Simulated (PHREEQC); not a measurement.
0.11 mol of Quartz (SiO2) reacts with 1 kg of water holding 0.0014 mol/kgw CO2 at 80 °C by the database's rate law, with 4.8 m² per mol, salt factor 1. O2 is buffered at 0.21 atm. CO2 is held at log p = -2.5 (atm). Nothing may precipitate in this run.

Computed with PHREEQC (ion-association model, phreeqc.dat).

| time (s) | pH | dissolved Si (mol/kgw) | SI of Quartz |
|---|---|---|---|
| 6250000 | 5.37 | 1.88e-5 | -1.43 |
| 1.25e7 | 5.37 | 3.68e-5 | -1.14 |
| 1.88e7 | 5.37 | 5.42e-5 | -0.97 |
| 2.50e7 | 5.36 | 7.10e-5 | -0.85 |
| 3.12e7 | 5.36 | 8.71e-5 | -0.76 |
| 3.75e7 | 5.36 | 0.000103 | -0.69 |
| 4.38e7 | 5.36 | 0.000118 | -0.63 |
| 5.00e7 | 5.36 | 0.000132 | -0.58 |
| 5.62e7 | 5.36 | 0.000146 | -0.54 |
| 6.25e7 | 5.36 | 0.000159 | -0.50 |
| 6.88e7 | 5.36 | 0.000172 | -0.47 |
| 7.50e7 | 5.36 | 0.000184 | -0.44 |
| 8.12e7 | 5.36 | 0.000196 | -0.41 |
| 8.75e7 | 5.36 | 0.000208 | -0.39 |
| 9.38e7 | 5.36 | 0.000219 | -0.36 |
| 1.00e8 | 5.36 | 0.000229 | -0.34 |

Species that the database lacks are ignored. Constants without temperature data keep their 25 °C values here.
